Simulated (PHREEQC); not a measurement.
Predominance of Mn at 25 °C: total Mn 0.0002 mol/kgw, in an inert sodium salt; pH is set by adding NaOH or an inert acid, and the ionic strength runs from 0.011 to 0.15 mol/kgw over the map. No CO2 enters from the air. The second axis is pe, inside the stability field of water, with full redox equilibrium. Solids allowed: Pyrochroite, Pyrolusite, Manganite, Hausmannite, Bixbyite. Others were left out.  Each point names the form that holds most of the Mn.

Computed with PHREEQC (ion-association model, wateq4f.dat).

### Question
At pe = 0, how does the predominant form change with pH (grid from 1 to 13, step 1)?

### Answer
Mn+2 at pH 1 to 9; Hausmannite (solid) at pH 10 to 13.

### Question
At pe = -4, how does the predominant form change with pH (grid from 5 to 13, step 1)?

### Answer
Mn+2 at pH 5 to 9; Pyrochroite (solid) at pH 10 to 11; Hausmannite (solid) at pH 12 to 13.

Phases and species missing from the database can't appear, and slow reactions may keep a real system off this map.
